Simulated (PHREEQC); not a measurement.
PHREEQC input (ion-association model, wateq4f.dat):

```
SOLUTION 1
  temp 20
  units mol/kgw
  pH 7 charge
  F 0.028
  K 0.009
  Cl 0.63
END
```

Output (species under 1e-10 mol/kgw left out):

```
Initial solution 1.

-----------------------------Solution composition------------------------------

	Elements           Molality       Moles

	Cl                6.300e-01   6.300e-01
	F                 2.800e-02   2.800e-02
	K                 9.000e-03   9.000e-03

----------------------------Description of solution----------------------------

                                       pH  =   0.327      Charge balance
                                       pe  =   4.000
                        Activity of water  =   0.978
                 Ionic strength (mol/kgw)  =   6.301e-01
                       Mass of water (kg)  =   1.000e+00
                 Total alkalinity (eq/kg)  =  -6.490e-01
                       Temperature (°C)  =  20.00
                  Electrical balance (eq)  =  -4.481e-17
 Percent error, 100*(Cat-|An|)/(Cat+|An|)  =  -0.00
                               Iterations  =  11
                                  Total H  = 1.116614e+02
                                  Total O  = 5.550622e+01

----------------------------Distribution of species----------------------------

                                               Log       Log       Log    mole V
   Species          Molality    Activity  Molality  Activity     Gamma  cm³/mol

   H+              6.211e-01   4.710e-01    -0.207    -0.327    -0.120      0.00
   H2O             5.551e+01   9.781e-01     1.744    -0.010     0.000     18.05
Cl            6.300e-01
   Cl-             6.300e-01   3.969e-01    -0.201    -0.401    -0.201     (0)
F             2.800e-02
   HF              2.383e-02   2.755e-02    -1.623    -1.560     0.063     (0)
   H2F2            2.044e-03   2.363e-03    -2.689    -2.626     0.063     (0)
   F-              6.917e-05   4.264e-05    -4.160    -4.370    -0.210     (0)
   HF2-            7.012e-06   4.322e-06    -5.154    -5.364    -0.210     (0)
K             9.000e-03
   K+              9.000e-03   5.670e-03    -2.046    -2.246    -0.201     (0)

------------------------------Saturation indices-------------------------------

  Phase               SI** log IAP   log K(293 K,   1 atm)

  H2(g)            -8.65    -11.78   -3.13  H2
  H2O(g)           -1.65     -0.01    1.64  H2O
  O2(g)           -67.62    -70.48   -2.85  O2

**For a gas, SI = log10(fugacity). Fugacity = pressure * phi / 1 atm.
  For ideal gases, phi = 1.
```

No solid was allowed to form. wateq4f.dat counts part of the HF as a dimer, H2F2, which phreeqc.dat doesn't know; its constant is uncertain. Rows of some solids may be left out of the saturation table. The pe isn't typed and stays at its default of 4, so the indices of metals, sulfur and redox gases mean little.
